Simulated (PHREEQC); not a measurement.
0.61 mol of Pyrite (FeS2) reacts with 1 kg of water at 25 °C by the database's rate law, with log area 0 (m² per mol), exponents 0.67, 0.5 (O2) and -0.11 (H+). O2 is buffered at 0.21 atm. The system is closed to CO2. Nothing may precipitate in this run.

Base run: PHREEQC, ion-association model, phreeqc.dat. Each further column changes one thing. The table gives pH.

| time (s) | base | surface area ten times larger |
|---|---|---|
| 500000 | 3.66 | [?] |
| 1000000 | 3.44 | 2.81 |
| 2000000 | 3.24 | [?] |
| 2500000 | 3.18 | 2.56 |
| 3000000 | 3.13 | 2.50 |
| 4000000 | 3.05 | 2.42 |
| 4500000 | 3.02 | 2.38 |
| 5500000 | 2.97 | [?] |
| 6000000 | 2.95 | [?] |
| 6500000 | 2.93 | 2.27 |
| 7500000 | 2.89 | [?] |
| 8000000 | 2.87 | 2.21 |

### Question
Some entries are withheld; supply them.

### Answer

- 500000, surface area ten times larger: 2.99
- 2000000, surface area ten times larger: 2.62
- 5500000, surface area ten times larger: 2.32
- 6000000, surface area ten times larger: 2.30
- 7500000, surface area ten times larger: 2.23

In at least one series the solution becomes supersaturated in solids that the run did not let form, among them Fe(OH)3(a).
